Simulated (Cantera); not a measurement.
A Cantera script and what it prints.

```python
import numpy as np
import cantera as ct

gas_names = """
    C CF CF2 CF3 CF4 CH CHF3 CH2 CH2F2 CH3 CH3F CH4 C2 C2F2 C2F4 C2H C2HF C2H2,acetylene C2H2,vinylidene
    C2H3,vinyl C2H4 C2H5 C2H6 C3 C3H3,propargyl C3H4,allene C3H4,propyne C3H4,cyclo- C3H5,allyl
    C3H6,propylene C3H6,cyclo- C3H7,n-propyl C3H7,i-propyl C3H8 C4 C4H2 C4H4,1,3-cyclo- C4H6,butadiene
    C4H6,2-butyne C4H6,cyclo- C4H8,1-butene C4H8,cis2-buten C4H8,tr2-butene C4H8,isobutene C4H8,cyclo-
    C4H9,n-butyl C4H9,i-butyl C4H9,s-butyl C4H9,t-butyl C4H10,isobutane C4H10,n-butane C5 C5H6,1,3cyclo-
    C5H8,cyclo- C5H10,1-pentene C5H10,cyclo- C5H11,pentyl C5H11,t-pentyl C5H12,n-pentane C5H12,i-pentane
    CH3C(CH3)2CH3 C6H2 C6H5,phenyl C6H6 C6H10,cyclo- C6H12,1-hexene C6H12,cyclo- C6H13,n-hexyl
    C7H7,benzyl C7H8 C7H14,1-heptene C7H15,n-heptyl C7H16,n-heptane C8H8,styrene C8H10,ethylbenz
    C8H16,1-octene C8H17,n-octyl C8H18,isooctane C8H18,n-octane C9H19,n-nonyl C10H8,naphthale
    C10H21,n-decyl C12H9,o-bipheny C12H10,bipheny F F2 H HF H2 H2F2 H3F3 H4F4 H5F5 H6F6 H7F7
""".split()
cond_names = """
    C(gr) C6H6(L) C7H8(L) C8H18(L),n-octa
""".split()


def load(file, names, dense=False):
    # The tables refer to 1 bar. Condensed volumes are neglected.
    table = {s.name: s for s in ct.Species.list_from_file(file)}
    out = []
    for n in names:
        d = dict(table[n].input_data)
        d["thermo"] = dict(d["thermo"], **{"reference-pressure": 1e5})
        if dense:
            d["equation-of-state"] = {"model": "constant-volume", "density": "1e6 g/cm^3"}
        out.append(ct.Species.from_dict(d))
    return out


gas = ct.Solution(thermo="ideal-gas", species=load("nasa_gas.yaml", gas_names))
cond = {s.name: ct.Solution(thermo="fixed-stoichiometry", species=[s], name=s.name)
        for s in load("nasa_condensed.yaml", cond_names, dense=True)}
atoms = {
    'C2F6': {'C': 2, 'F': 6},
    'H2': {'H': 2},
}
top_T = {'C(gr)': 4500}  # K; cautious upper limits of use, not melting points


def equilibrate(T, P, feed):
    n = {}
    for name, mol in feed.items():
        for a, k in atoms[name].items():
            n[a] = n.get(a, 0.0) + k * mol
    gas.TPX = T, P, n
    mass = sum(n.values()) * gas.mean_molecular_weight
    gas.equilibrate("TP")
    valid = [c for c in cond.values() if c.min_temp <= T <= top_T.get(c.name, c.max_temp)]
    mix = ct.Mixture([(gas, mass / gas.mean_molecular_weight)] + [(c, 0.0) for c in valid])
    mix.T, mix.P = T, P
    mix.equilibrate("TP", solver="vcs", rtol=1e-11, max_steps=5000)
    return mix


results = []
feed = {'C2F6': 1, 'H2': 9.4}  # mol
T = 3225  # K
for P in [1, 3.6, 13, 46, 170, 600, 2200, 7700, 28000, 100000]:
    mix = equilibrate(T, P, feed)
    results.append((T, P, feed, dict(zip(mix.species_names, mix.species_moles))))

top = {s: max(r[3][s] / sum(r[3][g] for g in gas_names) for r in results) for s in gas_names}
cols = sorted((s for s in top if top[s] > 0.0001), key=lambda s: -top[s])[:5]
seen = [c for c in cond_names if any(r[3].get(c, 0) > 1e-12 for r in results)]
print("log10 of partial pressures in bar; condensed amounts in mol")
print(f"{'P/Pa':>10s}" + "".join(f"{s[:9]:>10s}" for s in cols + seen))
for T, P, feed, n in results:
    ng = sum(n[g] for g in gas_names)
    print(f"{P:10.4g}" + "".join(f"{np.log10(max(n[s] / ng * P / 1e5, 1e-99)):10.3f}" for s in cols)
          + "".join(f"{n.get(c, 0):10.4g}" for c in seen))
```

Output:

```
log10 of partial pressures in bar; condensed amounts in mol
      P/Pa         H        HF        H2         F         C     C(gr)
         1    -5.154    -7.719    -9.264    -5.653    -6.128         0
       3.6    -4.599    -6.615    -8.153    -5.104    -5.575         0
        13    -4.043    -5.528    -7.043    -4.572    -5.031         0
        46    -3.500    -4.512    -5.956    -4.099    -4.546         0
       170    -2.946    -3.584    -4.847    -3.726    -4.166         0
       600    -2.423    -2.841    -3.801    -3.506    -3.898         0
      2200    -1.913    -2.177    -2.783    -3.351    -3.679         0
      7700    -1.479    -1.568    -1.914    -3.176    -3.512         0
   2.8e+04    -1.094    -0.951    -1.145    -2.944    -3.431    0.2615
     1e+05    -0.758    -0.361    -0.471    -2.691    -3.431    0.5543
```

These are equilibrium values from Cantera (NASA tables, ideal gas, pure condensed phases), not measurements of a reactor. The feed counts by its element totals alone.
